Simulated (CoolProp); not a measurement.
A single-stage vapour-compression cycle with the fluid: evaporating at 296.15 K (dew point), condensing at 348.15 K (bubble point), superheat 2 K, subcooling 0 K, compressor efficiency 0.65, no pressure losses. The same conditions are run with several fluids, on thermodynamics alone (safety and materials aside).

Computed with CoolProp (reference Helmholtz-energy equation of state of each fluid (R407C: Lemmon 2003; propane: Lemmon 2009; acetone: Lemmon 2006; R1233zd(E): Akasaka 2022; R113: Marx 1992; R1234ze(E): Thol 2016)). Blends and air are pseudo-pure fits.

```json
[
 {"fluid": "R407C", "cooling COP": "___", "pressure ratio": "3.93", "discharge temperature (K)": "379.8", "refrigerating effect (kJ/kg)": "95.1", "volumetric capacity (kJ/m³)": "___"},
 {"fluid": "propane", "cooling COP": "2.26", "pressure ratio": "3.15", "discharge temperature (K)": "___", "refrigerating effect (kJ/kg)": "183", "volumetric capacity (kJ/m³)": "3540"},
 {"fluid": "acetone", "cooling COP": "3.20", "pressure ratio": "6.60", "discharge temperature (K)": "394.2", "refrigerating effect (kJ/kg)": "424", "volumetric capacity (kJ/m³)": "286"},
 {"fluid": "R1233zd(E)", "cooling COP": "2.88", "pressure ratio": "4.80", "discharge temperature (K)": "360.4", "refrigerating effect (kJ/kg)": "129", "volumetric capacity (kJ/m³)": "862"},
 {"fluid": "R113", "cooling COP": "___", "pressure ratio": "5.59", "discharge temperature (K)": "354.4", "refrigerating effect (kJ/kg)": "104", "volumetric capacity (kJ/m³)": "333"},
 {"fluid": "R1234ze(E)", "cooling COP": "___", "pressure ratio": "3.84", "discharge temperature (K)": "___", "refrigerating effect (kJ/kg)": "92.6", "volumetric capacity (kJ/m³)": "2270"}
]
```

Problem. What belongs in the gaps?

Solution. 
- R407C, cooling COP: 1.90
- R407C, volumetric capacity (kJ/m³): 3860
- propane, discharge temperature (K): 365.1
- R113, cooling COP: 2.94
- R1234ze(E), cooling COP: 2.41
- R1234ze(E), discharge temperature (K): 358.4
